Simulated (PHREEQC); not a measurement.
Dissolve 7.5 mmol/kgw HF, 0.17 mmol/kgw H2SiF6 and 0.056 mmol/kgw H3BO3 at 25 °C. Closed to the air; pH follows from the charge balance.

The numbers come from PHREEQC with the ion-association model, wateq4f.dat.

Problem. Give the saturation index SI = log(IAP/K) of Chalcedony (SiO2), Quartz (SiO2), SiO2(a) (SiO2), before anything precipitates. Which could form?

Solution. Chalcedony -3.14; Quartz -2.71; SiO2(a) -3.98. All of them are undersaturated. (pH 2.68.)

SiF6-2 is the database's only silicon fluoride. Real BF4- forms and hydrolyses slowly; the run takes it at equilibrium.

A positive SI says that a solid can form, not how fast.
